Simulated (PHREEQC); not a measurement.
0.18 g of hydrous ferric oxide (600 m²/g; 0.2 weak and 0.005 strong sites per Fe, Dzombak-Morel constants, diffuse double layer) in 1 kg of water with 0.05 mol/kgw of an inert sodium salt and 6e-06 mol H3BO3, 0.00037 mol BaCl2 and 4.4e-07 mol MgCl2, at 25 °C; the pH is set by adding NaOH or the inert anion's acid. Oxygen alone is held at its pressure in air (log pO2 = -0.68). No CO2 enters from the air. Nothing may precipitate in this run.

Base run: PHREEQC, ion-association model, wateq4f.dat. Each further column changes one thing. The table gives Ba sorbed (%).

| pH | base | no electrostatic term (-no_edl) | background salt from 0.05 to 0.005 mol/kgw | oxide from 0.18 to 0.9 g/kgw | 0.0019 mol/kgw Na2SO4 added |
|---|---|---|---|---|---|
| 3 | 0.0 | 0.0 | 0.0 | 0.0 | 0.0 |
| 3.75 | 0.0 | 0.0 | 0.0 | 0.0 | 0.0 |
| 4.5 | 0.0 | 0.2 | 0.0 | 0.0 | 0.0 |
| 4.88 | 0.0 | 0.4 | 0.0 | 0.0 | 0.0 |
| 5.62 | 0.0 | 1.4 | 0.0 | 0.1 | 0.1 |
| 6.38 | 0.1 | … | 0.1 | 0.7 | 0.6 |
| 7.12 | 1.1 | 2.6 | 1.1 | 5.4 | 1.6 |
| 7.5 | 2.0 | 2.7 | 2.1 | … | 2.1 |
| 8.25 | 2.8 | 2.8 | … | … | 2.8 |
| 9 | 6.1 | 3.1 | 8.1 | 27.1 | … |

Task: Fill in the missing entries.

Result: 
- 6.38, no electrostatic term (-no_edl): 2.3
- 7.5, oxide from 0.18 to 0.9 g/kgw: 9.7
- 8.25, background salt from 0.05 to 0.005 mol/kgw: 3.0
- 8.25, oxide from 0.18 to 0.9 g/kgw: 14.1
- 9, 0.0019 mol/kgw Na2SO4 added: 5.6

The oxide is taken as insoluble; below pH 4 it would dissolve. In at least one series the solution becomes supersaturated in solids that the run did not let form, among them Barite.
